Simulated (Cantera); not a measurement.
Input (Python, Cantera) and output of one run.

```python
import numpy as np
import cantera as ct

gas_names = """
    C CF CF2 CF3 CF4 C2 C2F2 C2F4 C3 C4 C5 F F2
""".split()
cond_names = """
    C(gr)
""".split()


# ... load() reads the species with a 1 bar reference pressure and builds the phases ...
atoms = {
    'CF4': {'C': 1, 'F': 4},
}
top_T = {'C(gr)': 4500}  # K; cautious upper limits of use, not melting points


# ... equilibrate(T, P, feed) seeds the gas with the atoms and calls Mixture.equilibrate('TP', solver="vcs", rtol=1e-11, max_steps=5000) ...
results = []
feed = {'CF4': 1}  # mol
T = 2925  # K
P = 1333.22  # Pa
mix = equilibrate(T, P, feed)
results.append((T, P, feed, dict(zip(mix.species_names, mix.species_moles))))
print(gas.report(threshold=1e-06))
for i in range(1, mix.n_phases):
    print(f"{mix.phase(i).name:16s} {mix.phase_moles(i):12.5e} mol")
```

Output:

```
       temperature   2925 K
          pressure   1333.2 Pa
           density   0.0012415 kg/m^3
  mean mol. weight   22.647 kg/kmol
   phase of matter   gas

                          1 kg             1 kmol
                     ---------------   ---------------
          enthalpy        6.6006e+06        1.4948e+08  J
   internal energy        5.5267e+06        1.2516e+08  J
           entropy             11909        2.6971e+05  J/K
    Gibbs function       -2.8234e+07       -6.3941e+08  J
 heat capacity c_p            1134.2             25687  J/K
 heat capacity c_v            767.11             17372  J/K

                      mass frac. Y      mole frac. X     chem. pot. / RT
                     ---------------   ---------------   ---------------
                 C        0.00096965         0.0018283           -3.6374
                CF           0.11136          0.081327           -27.599
               CF2           0.17689          0.080106           -51.562
               CF3        0.00058423        0.00019173           -75.524
               CF4        8.6113e-05         2.216e-05           -99.486
                C2         0.0010933         0.0010307           -7.2749
              C2F2        9.8932e-05        3.6126e-05           -55.199
                C3          0.016385          0.010298           -10.912
                C4        5.9277e-05        2.7942e-05            -14.55
                C5        0.00039591         0.0001493           -18.187
                 F           0.69208           0.82498           -23.962
                F2        2.8054e-06        1.6721e-06           -47.924
     [   +1 minor]        1.1127e-07        2.5196e-08

C(gr)             2.60306e-01 mol
```

These are equilibrium values from Cantera (NASA tables, ideal gas, pure condensed phases), not measurements of a reactor.
